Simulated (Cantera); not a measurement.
A perfectly stirred reactor is fed with C2H4 : O2 : N2 = 0.015 : 0.0061 : 1 (molar parts), at 410000 Pa; it is held at 1148 K, and followed from long to short residence time.

Cantera simulation using GRI-Mech 3.0 (53 species, 325 reactions); the numbers are that mechanism's predictions, not measurements. GRI-Mech 3.0 was tuned for natural gas; its chemistry of ethylene as a main component is partial and can be far from experiment. GRI-Mech 3.0 stops at C3 and has no aromatics, soot or wall deposition, so with more carbon than oxygen in the feed, carbon stays in small species such as C2H2 where larger ones or solid carbon would form.

x: mole fraction; the columns are a selection and need not sum to one.

```
τ (s)     x C2H4      x O2    x CH2O     x C2H    x N2O     x CH2     x H2
-------  -------  --------  --------  --------  -------  --------  -------
4.4      0.00443   6.03e-5   9.10e-6  5.10e-12  1.62e-9  3.28e-10  0.00792
1.1          [?]       [?]       [?]  1.02e-11      [?]       [?]  0.00740
0.25     0.00632  0.000267   4.24e-5  2.25e-11  3.64e-9   3.08e-9  0.00650
0.061    0.00776  0.000575   8.82e-5  4.84e-11  3.68e-9   6.93e-9  0.00534
0.015    0.00925   0.00121  0.000167  9.74e-11  3.05e-9   1.27e-8  0.00399
0.0036       [?]       [?]       [?]  1.75e-10      [?]       [?]      [?]
0.00086   0.0121   0.00364  0.000324  2.30e-10  1.15e-9   4.48e-8  0.00132
```

Task: Some entries are withheld; supply them.

Result: 
- 1.1, x C2H4: 0.00514
- 1.1, x O2: 0.000123
- 1.1, x CH2O: 1.92e-5
- 1.1, x N2O: 2.78e-9
- 1.1, x CH2: 1.03e-9
- 0.0036, x C2H4: 0.0107
- 0.0036, x O2: 0.00227
- 0.0036, x CH2O: 0.000266
- 0.0036, x N2O: 2.08e-9
- 0.0036, x CH2: 2.40e-8
- 0.0036, x H2: 0.00258
